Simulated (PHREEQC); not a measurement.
PHREEQC input (ion-association model, wateq4f.dat):

```
SOLUTION 1
  temp 20
  units mol/kgw
  pH 7 charge
  S(6) 0.1151
  Zn 0.11
  Cl 7e-05
  Cu(2) 3.5e-05
  Na 0.0102
END
```

Output (species under 1e-12 mol/kgw left out):

```
Initial solution 1.

-----------------------------Solution composition------------------------------

	Elements           Molality       Moles

	Cl                7.000e-05   7.000e-05
	Cu(2)             3.500e-05   3.500e-05
	Na                1.020e-02   1.020e-02
	S(6)              1.151e-01   1.151e-01
	Zn                1.100e-01   1.100e-01

----------------------------Description of solution----------------------------

                                       pH  =   5.599      Charge balance
                                       pe  =   4.000
                        Activity of water  =   0.997
                 Ionic strength (mol/kgw)  =   2.240e-01
                       Mass of water (kg)  =   1.000e+00
                 Total alkalinity (eq/kg)  =   9.000e-16
                       Temperature (°C)  =  20.00
                  Electrical balance (eq)  =  -2.301e-12
 Percent error, 100*(Cat-|An|)/(Cat+|An|)  =  -0.00
                               Iterations  =   8
                                  Total H  = 1.110124e+02
                                  Total O  = 5.596662e+01

----------------------------Distribution of species----------------------------

                                               Log       Log       Log    mole V
   Species          Molality    Activity  Molality  Activity     Gamma  cm³/mol

   H+              3.169e-06   2.518e-06    -5.499    -5.599    -0.100      0.00
   OH-             3.844e-09   2.689e-09    -8.415    -8.570    -0.155     (0)
   H2O             5.551e+01   9.972e-01     1.744    -0.001     0.000     18.05
Cl            7.000e-05
   Cl-             6.758e-05   4.765e-05    -4.170    -4.322    -0.152     (0)
   ZnCl+           2.410e-06   1.715e-06    -5.618    -5.766    -0.148     (0)
   ZnOHCl          9.934e-09   1.046e-08    -8.003    -7.980     0.022     (0)
   CuCl+           9.147e-10   6.510e-10    -9.039    -9.186    -0.148     (0)
   ZnCl2           7.963e-11   8.384e-11   -10.099   -10.077     0.022     (0)
Cu(2)         3.500e-05
   Cu+2            2.040e-05   6.512e-06    -4.690    -5.186    -0.496     (0)
   CuSO4           1.454e-05   1.531e-05    -4.837    -4.815     0.022     (0)
   CuOH+           3.624e-08   2.579e-08    -7.441    -7.588    -0.148     (0)
   Cu(OH)2         2.027e-08   2.135e-08    -7.693    -7.671     0.022     (0)
   CuCl+           9.147e-10   6.510e-10    -9.039    -9.186    -0.148     (0)
   Cu2(OH)2+2      5.738e-10   1.757e-10    -9.241    -9.755    -0.514     (0)
Na            1.020e-02
   Na+             9.643e-03   7.133e-03    -2.016    -2.147    -0.131     (0)
   NaSO4-          5.573e-04   4.129e-04    -3.254    -3.384    -0.130     (0)
S(6)          1.151e-01
   ZnSO4           4.274e-02   4.500e-02    -1.369    -1.347     0.022     (0)
   SO4-2           4.215e-02   1.193e-02    -1.375    -1.923    -0.548     (0)
   Zn(SO4)2-2      1.482e-02   4.538e-03    -1.829    -2.343    -0.514     (0)
   NaSO4-          5.573e-04   4.129e-04    -3.254    -3.384    -0.130     (0)
   CuSO4           1.454e-05   1.531e-05    -4.837    -4.815     0.022     (0)
   HSO4-           3.630e-06   2.624e-06    -5.440    -5.581    -0.141     (0)
Zn            1.100e-01
   Zn+2            5.243e-02   1.674e-02    -1.280    -1.776    -0.496     (0)
   ZnSO4           4.274e-02   4.500e-02    -1.369    -1.347     0.022     (0)
   Zn(SO4)2-2      1.482e-02   4.538e-03    -1.829    -2.343    -0.514     (0)
   ZnOH+           6.644e-06   4.943e-06    -5.178    -5.306    -0.128     (0)
   ZnCl+           2.410e-06   1.715e-06    -5.618    -5.766    -0.148     (0)
   Zn(OH)2         3.140e-08   3.306e-08    -7.503    -7.481     0.022     (0)
   ZnOHCl          9.934e-09   1.046e-08    -8.003    -7.980     0.022     (0)
   ZnCl2           7.963e-11   8.384e-11   -10.099   -10.077     0.022     (0)

------------------------------Saturation indices-------------------------------

  Phase               SI** log IAP   log K(293 K,   1 atm)

  Antlerite        -3.38      4.91    8.29  Cu3(OH)4SO4
  Atacamite        -5.47      2.10    7.57  Cu2(OH)3Cl
  Bianchite        -1.94     -3.71   -1.76  ZnSO4:6H2O
  Brochantite      -4.42     10.92   15.34  Cu4(OH)6SO4
  Chalcanthite     -4.46     -7.12   -2.66  CuSO4:5H2O
  Cu(OH)2          -2.82      6.01    8.83  Cu(OH)2
  CuOCuSO4        -13.07     -1.10   11.97  CuO:CuSO4
  CuSO4           -10.35     -7.11    3.24  CuSO4
  Goslarite        -1.71     -3.71   -2.00  ZnSO4:7H2O
  H2(g)           -19.20    -22.33   -3.13  H2
  H2O(g)           -1.64     -0.00    1.64  H2O
  Halite           -8.04     -6.47    1.57  NaCl
  Langite          -6.37     10.92   17.29  Cu4(OH)6SO4:H2O
  Melanothallite  -17.71    -13.83    3.88  CuCl2
  Mirabilite       -4.88     -6.23   -1.35  Na2SO4:10H2O
  O2(g)           -46.52    -49.37   -2.85  O2
  Tenorite         -1.80      6.01    7.81  CuO
  Thenardite       -6.05     -6.22   -0.17  Na2SO4
  Zincite(c)       -1.99      9.42   11.41  ZnO
  Zincosite        -6.95     -3.70    3.25  ZnSO4
  Zn(OH)2-a        -3.03      9.42   12.45  Zn(OH)2
  Zn(OH)2-b        -2.33      9.42   11.75  Zn(OH)2
  Zn(OH)2-c        -2.78      9.42   12.20  Zn(OH)2
  Zn(OH)2-e        -2.08      9.42   11.50  Zn(OH)2
  Zn(OH)2-g        -2.29      9.42   11.71  Zn(OH)2
  Zn2(OH)2SO4      -1.78      5.72    7.50  Zn2(OH)2SO4
  Zn2(OH)3Cl       -6.28      8.92   15.20  Zn2(OH)3Cl
  Zn3O(SO4)2      -17.77      2.02   19.80  ZnO:2ZnSO4
  Zn4(OH)6SO4      -3.84     24.56   28.40  Zn4(OH)6SO4
  Zn5(OH)8Cl2     -11.24     27.26   38.50  Zn5(OH)8Cl2
  ZnCl2           -17.67    -10.42    7.25  ZnCl2
  ZnMetal         -35.99     -9.78   26.22  Zn
  ZnO(a)           -1.89      9.42   11.31  ZnO
  ZnSO4:H2O        -3.26     -3.70   -0.44  ZnSO4:H2O

**For a gas, SI = log10(fugacity). Fugacity = pressure * phi / 1 atm.
  For ideal gases, phi = 1.
```

Precipitation was switched off in this run. Rows of some solids may be left out of the saturation table. The pe isn't typed and stays at its default of 4, so the indices of metals, sulfur and redox gases mean little.
